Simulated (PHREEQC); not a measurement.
NH3 is added in steps, without added water, to 1 kg of water holding 0.02 mol KH2PO4 and 4.5e-07 mol H4SiO4, at 20 °C. Oxygen alone is held at its pressure in air (log pO2 = -0.68). CO2 from the air is kept out. Precipitation was switched off in this run.

Base run: PHREEQC, ion-association model, phreeqc.dat. Each further column changes one thing. The table gives H2PO4- (mol/kgw).

```tsv
NH3 added (mol)	base	metal-ligand complexes left out	Debye-Hückel limiting law	all activity coefficients set to 1	database wateq4f.dat
0	0.0199	0.0199	0.0199	0.0199	0.0199
0.008333	0.0117	0.0117	0.0117	0.0117	0.0117
0.02083	0.000682	0.000688	0.000585	0.000989	0.000701
0.02917	0.000117	0.000119	9.32e-5	0.000208	0.000122
0.04167	5.04e-5	5.11e-5	3.99e-5	9.06e-5	5.26e-5
0.05	3.65e-5	3.70e-5	2.88e-5	6.58e-5	3.81e-5
0.05833	2.86e-5	2.90e-5	2.26e-5	5.16e-5	2.98e-5
0.07083	2.16e-5	2.19e-5	1.70e-5	3.90e-5	2.25e-5
0.07917	1.85e-5	1.88e-5	1.46e-5	3.35e-5	1.94e-5
0.09167	1.53e-5	1.55e-5	1.21e-5	2.77e-5	1.60e-5
0.1	1.37e-5	1.39e-5	1.08e-5	2.49e-5	1.43e-5
```

 H3PO4, which wateq4f.dat lacks, is added to it with the constant of phreeqc.dat. phreeqc.dat and wateq4f.dat share most of their constants, so their agreement is no independent check.
